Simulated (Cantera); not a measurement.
Input (Python, Cantera):

```python
import numpy as np
import cantera as ct

gas = ct.Solution("gri30.yaml")
gas.TPX = 498, 29000, {'C2H4': 1, 'O2': 3.75, 'N2': 9.75}
inlet = ct.Reservoir(gas, clone=True)
gas.equilibrate("HP")  # start burning
reactor = ct.IdealGasConstPressureReactor(gas, energy="on", clone=False)
exhaust = ct.Reservoir(gas, clone=True)
tau = [0.024, 0.01, 0.0046, 0.002, 0.00089, 0.00039, 0.00017, 7.5e-05, 3.3e-05, 1.5e-05][0]
for a, b in ((inlet, reactor), (reactor, exhaust)):
    ct.MassFlowController(a, b, mdot=lambda t: reactor.mass / tau)
net = ct.ReactorNet([reactor])
show = ['C2H4', 'O2', 'O', 'CO', 'CH2', 'C2H6']

rows = []
print(f"{'tau/s':>10s}{'T/K':>9s}" + "".join(f"{s:>11s}" for s in show))
for tau in [0.024, 0.01, 0.0046, 0.002, 0.00089, 0.00039, 0.00017, 7.5e-05, 3.3e-05, 1.5e-05]:
    net.initial_time = 0.0
    net.advance(30 * tau)
    before = gas.X
    net.advance(40 * tau)
    drift = np.max(np.abs(gas.X - before) / (gas.X + 1e-9))
    rows.append([gas.T, *gas[show].X, drift])
    print(f"{tau:10.3e}{gas.T:9.1f}" + "".join(f"{x:11.3e}" for x in gas[show].X))
```

Output:

```
     tau/s      T/K       C2H4         O2          O         CO        CH2       C2H6
 2.400e-02   2410.5  3.332e-06  6.019e-02  7.245e-03  3.087e-02  2.637e-07  1.868e-13
 1.000e-02   2345.7  6.961e-06  6.296e-02  9.225e-03  3.516e-02  5.143e-07  5.557e-13
 4.600e-03   2265.1  1.321e-05  6.542e-02  1.169e-02  3.967e-02  8.804e-07  1.564e-12
 2.000e-03   2173.1  2.709e-05  6.775e-02  1.445e-02  4.406e-02  1.577e-06  5.219e-12
 8.900e-04   2091.6  5.722e-05  6.997e-02  1.663e-02  4.781e-02  2.908e-06  1.952e-11
 3.900e-04   2021.5  1.304e-04  7.295e-02  1.774e-02  5.211e-02  5.802e-06  9.163e-11
 1.700e-04   1957.6  3.288e-04  7.847e-02  1.699e-02  5.912e-02  1.266e-05  5.993e-10
 7.500e-05   1872.8  1.019e-03  9.099e-02  1.287e-02  7.204e-02  3.074e-05  7.956e-09
 3.300e-05    498.0  6.897e-02  2.586e-01 -1.659e-23 -3.749e-15 -1.546e-31 -9.977e-18
 1.500e-05    498.0  6.897e-02  2.586e-01 -1.347e-24 -3.438e-16  1.370e-33 -9.149e-19
```

Detailed kinetics in Cantera: GRI-Mech 3.0 (53 species, 325 reactions). GRI-Mech 3.0 was tuned for natural gas; its chemistry of ethylene as a main component is partial and can be far from experiment.
